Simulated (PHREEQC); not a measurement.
Part of a PHREEQC output (ion-association model, wateq4f.dat) (species under 1e-09 mol/kgw left out):

```
Initial solution 1.

-----------------------------Solution composition------------------------------

	Elements           Molality       Moles

	Ca                1.700e-03   1.700e-03
	Cl                3.400e-03   3.400e-03
	Se(6)             4.500e-03   4.500e-03

----------------------------Description of solution----------------------------

                                       pH  =   2.131      Charge balance
                                       pe  =   4.000
                        Activity of water  =   1.000
                 Ionic strength (mol/kgw)  =   1.710e-02
                       Mass of water (kg)  =   1.000e+00
                 Total alkalinity (eq/kg)  =  -9.000e-03
                       Temperature (°C)  =  20.00
                  Electrical balance (eq)  =   2.593e-16
 Percent error, 100*(Cat-|An|)/(Cat+|An|)  =   0.00
                               Iterations  =  10
                                  Total H  = 1.110214e+02
                                  Total O  = 5.552422e+01

----------------------------Distribution of species----------------------------

                                               Log       Log       Log    mole V
   Species          Molality    Activity  Molality  Activity     Gamma  cm³/mol

   H+              8.252e-03   7.393e-03    -2.083    -2.131    -0.048      0.00
   H2O             5.551e+01   9.997e-01     1.744    -0.000     0.000     18.05
Ca            1.700e-03
   Ca+2            1.700e-03   1.036e-03    -2.770    -2.985    -0.215     (0)
Cl            3.400e-03
   Cl-             3.400e-03   2.980e-03    -2.469    -2.526    -0.057     (0)
Se(6)         4.500e-03
   SeO4-2          3.752e-03   2.242e-03    -2.426    -2.649    -0.224     (0)
   HSeO4-          7.481e-04   6.578e-04    -3.126    -3.182    -0.056     (0)

------------------------------Saturation indices-------------------------------

  Phase               SI** log IAP   log K(293 K,   1 atm)

  H2(g)           -12.26    -15.39   -3.13  H2
  H2O(g)           -1.64     -0.00    1.64  H2O
  O2(g)           -60.39    -63.24   -2.85  O2
  Portlandite     -21.91      1.28   23.19  Ca(OH)2

**For a gas, SI = log10(fugacity). Fugacity = pressure * phi / 1 atm.
  For ideal gases, phi = 1.
```

Task: What share of the Se does its main species hold, and what mean charge does dissolved Se carry?

Result: SeO4-2 holds 83 % of the Se; over all its species the charge per Se is -1.83.

This is a speciation only: nothing precipitates in the calculation. Rows of some solids may be left out of the saturation table. The pe isn't typed and stays at its default of 4, so the indices of metals, sulfur and redox gases mean little.
